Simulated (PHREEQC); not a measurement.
PHREEQC input (ion-association model, phreeqc.dat):

```
SOLUTION 1
  temp 25
  units mg/L
  pH 2.46
  pe 10.3
  Na 43.6
  K 644
  Ca 215
  Mg 65.6
  Cl 289
  S(6) 3080 as SO4
  O(0) 1.46
  Li 1.82
  Al 100
END
```

Output (species under 1e-08 mol/kgw left out):

```
Initial solution 1.

-----------------------------Solution composition------------------------------

	Elements           Molality       Moles

	Al                3.723e-03   3.723e-03
	Ca                5.388e-03   5.388e-03
	Cl                8.188e-03   8.188e-03
	K                 1.654e-02   1.654e-02
	Li                2.635e-04   2.635e-04
	Mg                2.710e-03   2.710e-03
	Na                1.905e-03   1.905e-03
	O(0)              9.166e-05   9.166e-05
	S(6)              3.221e-02   3.221e-02

----------------------------Description of solution----------------------------

                                       pH  =   2.460
                                       pe  =  10.300
    Specific Conductance (µS/cm,  25°C)  = 5812
                        Density (g/cm³)  =   1.00080
                               Volume (L)  =   1.00367
                        Activity of water  =   0.999
                 Ionic strength (mol/kgw)  =   7.060e-02
                       Mass of water (kg)  =   1.000e+00
                 Total alkalinity (eq/kg)  =  -7.738e-03
                       Temperature (°C)  =  25.00
                  Electrical balance (eq)  =  -1.878e-02
 Percent error, 100*(Cat-|An|)/(Cat+|An|)  = -21.10
                               Iterations  =   7
                                  Total H  = 1.110202e+02
                                  Total O  = 5.563513e+01

---------------------------------Redox couples---------------------------------

	Redox couple             pe  Eh (volts)

	O(-2)/O(0)          17.9773      1.0635

----------------------------Distribution of species----------------------------

                                               Log       Log       Log    mole V
   Species          Molality    Activity  Molality  Activity     Gamma  cm³/mol

   H+              4.129e-03   3.467e-03    -2.384    -2.460    -0.076      0.00
   H2O             5.551e+01   9.989e-01     1.744    -0.000     0.000     18.07
Al            3.723e-03
   AlSO4+          2.637e-03   2.107e-03    -2.579    -2.676    -0.097     (0)
   Al(SO4)2-       7.030e-04   5.619e-04    -3.153    -3.250    -0.097     (0)
   Al+3            3.810e-04   7.904e-05    -3.419    -4.102    -0.683    -41.24
   AlHSO4+2        1.573e-06   6.479e-07    -5.803    -6.188    -0.385     (0)
   AlOH+2          5.283e-07   2.262e-07    -6.277    -6.646    -0.368    -27.19
Ca            5.388e-03
   Ca+2            3.258e-03   1.403e-03    -2.487    -2.853    -0.366    -17.53
   CaSO4           2.070e-03   2.104e-03    -2.684    -2.677     0.007      7.50
   CaHSO4+         5.986e-05   4.796e-05    -4.223    -4.319    -0.096     (0)
Cl            8.188e-03
   Cl-             8.188e-03   6.478e-03    -2.087    -2.189    -0.102     18.29
K             1.654e-02
   K+              1.564e-02   1.234e-02    -1.806    -1.909    -0.103      9.20
   KSO4-           9.041e-04   7.313e-04    -3.044    -3.136    -0.092     34.33
Li            2.635e-04
   Li+             2.540e-04   2.070e-04    -3.595    -3.684    -0.089     -1.19
   LiSO4-          9.465e-06   7.617e-06    -5.024    -5.118    -0.094     (0)
Mg            2.710e-03
   Mg+2            1.454e-03   6.462e-04    -2.838    -3.190    -0.352    -21.23
   MgSO4           1.257e-03   1.277e-03    -2.901    -2.894     0.007      5.84
Na            1.905e-03
   Na+             1.828e-03   1.472e-03    -2.738    -2.832    -0.094     -1.16
   NaSO4-          7.689e-05   6.220e-05    -4.114    -4.206    -0.092     15.84
O(0)          9.166e-05
   O2              4.583e-05   4.658e-05    -4.339    -4.332     0.007     30.40
S(6)          3.221e-02
   SO4-2           2.024e-02   8.432e-03    -1.694    -2.074    -0.380     15.40
   HSO4-           3.548e-03   2.842e-03    -2.450    -2.546    -0.096     40.49
   AlSO4+          2.637e-03   2.107e-03    -2.579    -2.676    -0.097     (0)
   CaSO4           2.070e-03   2.104e-03    -2.684    -2.677     0.007      7.50
   MgSO4           1.257e-03   1.277e-03    -2.901    -2.894     0.007      5.84
   KSO4-           9.041e-04   7.313e-04    -3.044    -3.136    -0.092     34.33
   Al(SO4)2-       7.030e-04   5.619e-04    -3.153    -3.250    -0.097     (0)
   NaSO4-          7.689e-05   6.220e-05    -4.114    -4.206    -0.092     15.84
   CaHSO4+         5.986e-05   4.796e-05    -4.223    -4.319    -0.096     (0)
   LiSO4-          9.465e-06   7.617e-06    -5.024    -5.118    -0.094     (0)
   AlHSO4+2        1.573e-06   6.479e-07    -5.803    -6.188    -0.385     (0)

------------------------------Saturation indices-------------------------------

  Phase               SI** log IAP   log K(298 K,   1 atm)

  Al(OH)3(a)       -7.52      3.28   10.80  Al(OH)3
  Alunite          -2.21     -3.61   -1.40  KAl3(SO4)2(OH)6
  Gibbsite         -4.83      3.28    8.11  Al(OH)3
  Gypsum           -0.35     -4.93   -4.58  CaSO4:2H2O
  H2(g)           -25.57    -28.67   -3.10  H2
  H2O(g)           -1.50     -0.00    1.50  H2O
  Halite           -6.59     -5.02    1.57  NaCl
  O2(g)            -1.44     -4.33   -2.89  O2
  Sylvite          -5.00     -4.10    0.90  KCl

**For a gas, SI = log10(fugacity). Fugacity = pressure * phi / 1 atm.
  For ideal gases, phi = 1.
```

Precipitation was switched off in this run. Complexes and solids missing from the database can't appear. Rows of some solids may be left out of the saturation table. The printed conductance leaves out ions that have no diffusion coefficient in the database.
